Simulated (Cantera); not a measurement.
## Adiabatic ignition

An adiabatic, constant-volume homogeneous reactor starts with C2H4 : O2 : N2 = 1 : 7.69 : 28.9 (molar parts), equivalence ratio 0.39, at 1248 K and 1.01 bar.

Model: GRI-Mech 3.0 (53 species, 325 reactions), integrated in Cantera. GRI-Mech 3.0 was tuned for natural gas; its chemistry of ethylene as a main component is partial and can be far from experiment.

```
t (s)     T (K)  P (bar)   x C2H4   x O2     x NO2     x CH4      x CO      x OH    x CO2
--------  -----  -------  -------  -----  --------  --------  --------  --------  -------
2.00e-6    1248     1.01   0.0266  0.205    <1e-12    <1e-12    <1e-12    <1e-12   <1e-12
9.28e-6    1248     1.01   0.0266  0.205    <1e-12    <1e-12  1.70e-11  3.72e-12   <1e-12
4.31e-5    1248     1.01   0.0266  0.205    <1e-12  2.12e-11   1.70e-9  1.84e-10   <1e-12
0.000200   1901     1.59  2.17e-6  0.138  5.13e-10   4.37e-6    0.0411   0.00640  0.00996
0.000928   2377     1.94   <1e-12  0.123   3.98e-7    <1e-12   0.00199   0.00512   0.0510
0.00431    2375     1.93   <1e-12  0.122   1.80e-6    <1e-12   0.00193   0.00503   0.0511
0.0200     2364     1.93   <1e-12  0.120   6.72e-6    <1e-12   0.00184   0.00484   0.0512
0.0928     2350     1.91   <1e-12  0.117   1.32e-5    <1e-12   0.00172   0.00459   0.0513
0.431      2349     1.91   <1e-12  0.117   1.38e-5    <1e-12   0.00171   0.00457   0.0513
2.00       2349     1.91   <1e-12  0.117   1.38e-5    <1e-12   0.00171   0.00457   0.0513
```
x: mole fraction; the columns are a selection and need not sum to one.

```
Property                                                            Result
---------------------------------  ---------------------------------------
time of steepest temperature rise                                 0.195 ms
temperature at 2.00 s                                               2349 K
equilibrium temperature                                             2349 K
x(C2H4) at 2.00 s                    <1e-12 (gas-phase equilibrium <1e-12)
x(O2) at 2.00 s                        0.117 (gas-phase equilibrium 0.117)
x(NO2) at 2.00 s                   1.38e-5 (gas-phase equilibrium 1.38e-5)
```
